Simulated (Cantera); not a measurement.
Predominance diagram of Mg at 900 K against the partial pressures of O2 and Cl2 (log10, bar). Cantera with NASA thermochemical tables; ideal gases at 1 bar, condensed phases pure. Candidates: Mg(s), MgCl2(s), MgO(s). Only these pure phases compete in this equilibrium. Not in the tables: oxide halides.

```
log p(Cl2) \ log p(O2)
        columns: -37, -35.2, -33.3, -31.4, -29.6, -27.8, -25.9, -24, -22.2, -20.3, -18.5, -16.6, -14.8, -13, -11.1, -9.2, -7.4, -5.5, -3.7, -1.9, 0
      1  A A A A A A A A A A A A A A A A A A A A A
   -0.6  A A A A A A A A A A A A A A A A A A A B B
   -2.1  A A A A A A A A A A A A A A A A A A B B B
   -3.7  A A A A A A A A A A A A A A A A B B B B B
   -5.3  A A A A A A A A A A A A A A B B B B B B B
   -6.9  A A A A A A A A A A A A A B B B B B B B B
   -8.4  A A A A A A A A A A A B B B B B B B B B B
    -10  A A A A A A A A A B B B B B B B B B B B B
  -11.6  A A A A A A A A B B B B B B B B B B B B B
  -13.1  A A A A A A B B B B B B B B B B B B B B B
  -14.7  A A A A B B B B B B B B B B B B B B B B B
  -16.3  A A B B B B B B B B B B B B B B B B B B B
  -17.9  A B B B B B B B B B B B B B B B B B B B B
  -19.4  B B B B B B B B B B B B B B B B B B B B B
    -21  B B B B B B B B B B B B B B B B B B B B B
```

A: MgCl2(s); B: MgO(s).
